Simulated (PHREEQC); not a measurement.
PHREEQC input (ion-association model, phreeqc.dat):

```
SOLUTION 1
  temp 25
  units mol/kgw
  pH 7 charge
  Cl 0.008
  Na 0.008
  N(5) 0.001
  Mg 0.0005
END
```

Output (species under 1e-10 mol/kgw left out):

```
Initial solution 1.

-----------------------------Solution composition------------------------------

	Elements           Molality       Moles

	Cl                8.000e-03   8.000e-03
	Mg                5.000e-04   5.000e-04
	N(5)              1.000e-03   1.000e-03
	Na                8.000e-03   8.000e-03

----------------------------Description of solution----------------------------

                                       pH  =   6.970      Charge balance
                                       pe  =   4.000
    Specific Conductance (µS/cm,  25°C)  = 1054
                        Density (g/cm³)  =   0.99743
                               Volume (L)  =   1.00312
                        Activity of water  =   1.000
                 Ionic strength (mol/kgw)  =   9.500e-03
                       Mass of water (kg)  =   1.000e+00
                 Total alkalinity (eq/kg)  =  -3.504e-19
                       Temperature (°C)  =  25.00
                  Electrical balance (eq)  =   2.220e-14
 Percent error, 100*(Cat-|An|)/(Cat+|An|)  =   0.00
                               Iterations  =   4
                                  Total H  = 1.110124e+02
                                  Total O  = 5.550922e+01

----------------------------Distribution of species----------------------------

                                               Log       Log       Log    mole V
   Species          Molality    Activity  Molality  Activity     Gamma  cm³/mol

   H+              1.172e-07   1.073e-07    -6.931    -6.970    -0.039      0.00
   OH-             1.046e-07   9.434e-08    -6.981    -7.025    -0.045     -4.04
   H2O             5.551e+01   9.997e-01     1.744    -0.000     0.000     18.07
Cl            8.000e-03
   Cl-             8.000e-03   7.223e-03    -2.097    -2.141    -0.044     18.14
Mg            5.000e-04
   Mg+2            5.000e-04   3.402e-04    -3.301    -3.468    -0.167    -21.62
   MgOH+           1.266e-08   1.151e-08    -7.898    -7.939    -0.041     (0)
N(5)          1.000e-03
   NO3-            1.000e-03   9.008e-04    -3.000    -3.045    -0.045     29.55
Na            8.000e-03
   Na+             8.000e-03   7.243e-03    -2.097    -2.140    -0.043     -1.38

------------------------------Saturation indices-------------------------------

  Phase               SI** log IAP   log K(298 K,   1 atm)

  H2(g)           -21.99    -25.09   -3.10  H2
  H2O(g)           -1.50     -0.00    1.50  H2O
  Halite           -5.85     -4.28    1.57  NaCl
  O2(g)           -39.31    -42.20   -2.89  O2

**For a gas, SI = log10(fugacity). Fugacity = pressure * phi / 1 atm.
  For ideal gases, phi = 1.
```

No solid was allowed to form. Rows of some solids may be left out of the saturation table. The pe isn't typed and stays at its default of 4, so the indices of metals, sulfur and redox gases mean little.
